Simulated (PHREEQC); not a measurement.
PHREEQC input (ion-association model, wateq4f.dat):

```
SOLUTION_SPECIES
  PO4-3 + 3H+ = H3PO4  # constants of phreeqc.dat
    -log_k 21.721
    -delta_h -10.1 kJ
SOLUTION 1
  temp 25
  units mg/kgw
  pH 3.99
  pe 11.8
  Na 110
  K 0.84
  Ca 90.7
  Mg 51.5
  Cl 155
  S(6) 436 as SO4
  B 2.35
  P 4.75 as PO4
  Cu(2) 0.531
END
```

Output:

```
Initial solution 1.

-----------------------------Solution composition------------------------------

	Elements           Molality       Moles

	B                 2.174e-04   2.174e-04
	Ca                2.263e-03   2.263e-03
	Cl                4.372e-03   4.372e-03
	Cu(2)             8.356e-06   8.356e-06
	K                 2.148e-05   2.148e-05
	Mg                2.118e-03   2.118e-03
	Na                4.785e-03   4.785e-03
	P                 5.001e-05   5.001e-05
	S(6)              4.539e-03   4.539e-03

----------------------------Description of solution----------------------------

                                       pH  =   3.990
                                       pe  =  11.800
                        Activity of water  =   1.000
                 Ionic strength (mol/kgw)  =   1.866e-02
                       Mass of water (kg)  =   1.000e+00
                 Total alkalinity (eq/kg)  =  -1.393e-04
                       Temperature (°C)  =  25.00
                  Electrical balance (eq)  =   2.255e-04
 Percent error, 100*(Cat-|An|)/(Cat+|An|)  =   0.97
                               Iterations  =  11
                                  Total H  = 1.110133e+02
                                  Total O  = 5.552522e+01

----------------------------Distribution of species----------------------------

                                               Log       Log       Log    mole V
   Species          Molality    Activity  Molality  Activity     Gamma  cm³/mol

   H+              1.147e-04   1.023e-04    -3.940    -3.990    -0.050      0.00
   OH-             1.123e-10   9.780e-11    -9.949   -10.010    -0.060     (0)
   H2O             5.551e+01   9.997e-01     1.744    -0.000     0.000     18.07
B             2.174e-04
   H3BO3           2.174e-04   2.183e-04    -3.663    -3.661     0.002     (0)
   H2BO3-          1.418e-09   1.228e-09    -8.848    -8.911    -0.063     (0)
Ca            2.263e-03
   Ca+2            1.813e-03   1.081e-03    -2.742    -2.966    -0.225     (0)
   CaSO4           4.486e-04   4.505e-04    -3.348    -3.346     0.002     (0)
   CaH2PO4+        1.287e-06   1.131e-06    -5.890    -5.946    -0.056     (0)
   CaHSO4+         3.090e-07   2.701e-07    -6.510    -6.569    -0.058     (0)
   CaHPO4          1.465e-08   1.471e-08    -7.834    -7.832     0.002     (0)
   CaOH+           1.989e-12   1.753e-12   -11.701   -11.756    -0.055     (0)
   CaPO4-          3.870e-13   3.401e-13   -12.412   -12.468    -0.056     (0)
Cl            4.372e-03
   Cl-             4.372e-03   3.808e-03    -2.359    -2.419    -0.060     (0)
   CuCl+           4.685e-08   4.090e-08    -7.329    -7.388    -0.059     (0)
   CuCl2           8.328e-11   8.364e-11   -10.079   -10.078     0.002     (0)
   CuCl3-          1.295e-15   1.130e-15   -14.888   -14.947    -0.059     (0)
   CuCl4-2         3.643e-20   2.157e-20   -19.438   -19.666    -0.228     (0)
Cu(2)         8.356e-06
   Cu+2            6.615e-06   3.990e-06    -5.179    -5.399    -0.220     (0)
   CuSO4           1.694e-06   1.701e-06    -5.771    -5.769     0.002     (0)
   CuCl+           4.685e-08   4.090e-08    -7.329    -7.388    -0.059     (0)
   CuOH+           4.466e-10   3.898e-10    -9.350    -9.409    -0.059     (0)
   CuCl2           8.328e-11   8.364e-11   -10.079   -10.078     0.002     (0)
   Cu(OH)2         7.922e-12   7.956e-12   -11.101   -11.099     0.002     (0)
   Cu2(OH)2+2      1.139e-13   6.648e-14   -12.944   -13.177    -0.234     (0)
   CuCl3-          1.295e-15   1.130e-15   -14.888   -14.947    -0.059     (0)
   CuCl4-2         3.643e-20   2.157e-20   -19.438   -19.666    -0.228     (0)
   Cu(OH)3-        5.358e-21   4.683e-21   -20.271   -20.329    -0.058     (0)
   Cu(OH)4-2       1.564e-29   9.129e-30   -28.806   -29.040    -0.234     (0)
H(0)          3.708e-35
   H2              1.854e-35   1.862e-35   -34.732   -34.730     0.002     (0)
K             2.148e-05
   K+              2.117e-05   1.844e-05    -4.674    -4.734    -0.060     (0)
   KSO4-           3.080e-07   2.707e-07    -6.511    -6.568    -0.056     (0)
   KHPO4-          1.016e-12   8.926e-13   -11.993   -12.049    -0.056     (0)
Mg            2.118e-03
   Mg+2            1.636e-03   9.862e-04    -2.786    -3.006    -0.220     (0)
   MgSO4           4.808e-04   4.829e-04    -3.318    -3.316     0.002     (0)
   MgH2PO4+        1.496e-06   1.314e-06    -5.825    -5.881    -0.056     (0)
   MgHPO4          1.807e-08   1.814e-08    -7.743    -7.741     0.002     (0)
   MgOH+           3.961e-11   3.498e-11   -10.402   -10.456    -0.054     (0)
   MgPO4-          4.762e-13   4.185e-13   -12.322   -12.378    -0.056     (0)
Na            4.785e-03
   Na+             4.735e-03   4.146e-03    -2.325    -2.382    -0.058     (0)
   NaSO4-          4.939e-05   4.341e-05    -4.306    -4.362    -0.056     (0)
   NaHPO4-         2.283e-10   2.007e-10    -9.641    -9.698    -0.056     (0)
O(0)          2.393e-23
   O2              1.196e-23   1.202e-23   -22.922   -22.920     0.002     (0)
P             5.001e-05
   H2PO4-          4.654e-05   4.090e-05    -4.332    -4.388    -0.056     (0)
   MgH2PO4+        1.496e-06   1.314e-06    -5.825    -5.881    -0.056     (0)
   CaH2PO4+        1.287e-06   1.131e-06    -5.890    -5.946    -0.056     (0)
   H3PO4           6.136e-07   6.163e-07    -6.212    -6.210     0.002     (0)
   HPO4-2          4.192e-08   2.482e-08    -7.378    -7.605    -0.228     (0)
   MgHPO4          1.807e-08   1.814e-08    -7.743    -7.741     0.002     (0)
   CaHPO4          1.465e-08   1.471e-08    -7.834    -7.832     0.002     (0)
   NaHPO4-         2.283e-10   2.007e-10    -9.641    -9.698    -0.056     (0)
   KHPO4-          1.016e-12   8.926e-13   -11.993   -12.049    -0.056     (0)
   MgPO4-          4.762e-13   4.185e-13   -12.322   -12.378    -0.056     (0)
   CaPO4-          3.870e-13   3.401e-13   -12.412   -12.468    -0.056     (0)
   PO4-3           3.556e-16   1.093e-16   -15.449   -15.961    -0.512     (0)
S(6)          4.539e-03
   SO4-2           3.534e-03   2.089e-03    -2.452    -2.680    -0.228     (0)
   MgSO4           4.808e-04   4.829e-04    -3.318    -3.316     0.002     (0)
   CaSO4           4.486e-04   4.505e-04    -3.348    -3.346     0.002     (0)
   NaSO4-          4.939e-05   4.341e-05    -4.306    -4.362    -0.056     (0)
   HSO4-           2.375e-05   2.078e-05    -4.624    -4.682    -0.058     (0)
   CuSO4           1.694e-06   1.701e-06    -5.771    -5.769     0.002     (0)
   CaHSO4+         3.090e-07   2.701e-07    -6.510    -6.569    -0.058     (0)
   KSO4-           3.080e-07   2.707e-07    -6.511    -6.568    -0.056     (0)

------------------------------Saturation indices-------------------------------

  Phase               SI** log IAP   log K(298 K,   1 atm)

  Antlerite       -11.21     -2.92    8.29  Cu3(OH)4SO4
  Atacamite        -8.59     -1.25    7.34  Cu2(OH)3Cl
  Brochantite     -15.68     -0.34   15.34  Cu4(OH)6SO4
  Brucite         -11.87      4.97   16.84  Mg(OH)2
  Chalcanthite     -5.44     -8.08   -2.64  CuSO4:5H2O
  Cu(OH)2          -6.06      2.58    8.64  Cu(OH)2
  Cu3(PO4)2       -11.27    -48.12  -36.85  Cu3(PO4)2
  Cu3(PO4)2:3H2O  -13.00    -48.12  -35.12  Cu3(PO4)2:3H2O
  CuOCuSO4        -17.03     -5.50   11.53  CuO:CuSO4
  CuSO4           -11.09     -8.08    3.01  CuSO4
  Epsomite         -3.55     -5.69   -2.14  MgSO4:7H2O
  Gypsum           -1.07     -5.65   -4.58  CaSO4:2H2O
  H2(g)           -31.58    -34.73   -3.15  H2
  H2O(g)           -1.51     -0.00    1.51  H2O
  Halite           -6.38     -4.80    1.58  NaCl
  Hydroxyapatite  -18.27    -21.69   -3.42  Ca5(PO4)3OH
  Langite         -17.13     -0.34   16.79  Cu4(OH)6SO4:H2O
  Melanothallite  -13.97    -10.24    3.73  CuCl2
  Mirabilite       -6.33     -7.45   -1.11  Na2SO4:10H2O
  O2(g)           -20.03    -22.92   -2.89  O2
  Portlandite     -17.79      5.01   22.80  Ca(OH)2
  Tenorite         -5.04      2.58    7.62  CuO
  Thenardite       -7.27     -7.44   -0.18  Na2SO4

**For a gas, SI = log10(fugacity). Fugacity = pressure * phi / 1 atm.
  For ideal gases, phi = 1.
```

Precipitation was switched off in this run. H3PO4, which wateq4f.dat lacks, is added to it with the constant of phreeqc.dat. The database has no phosphate complexes of Cu. Rows of some solids may be left out of the saturation table.
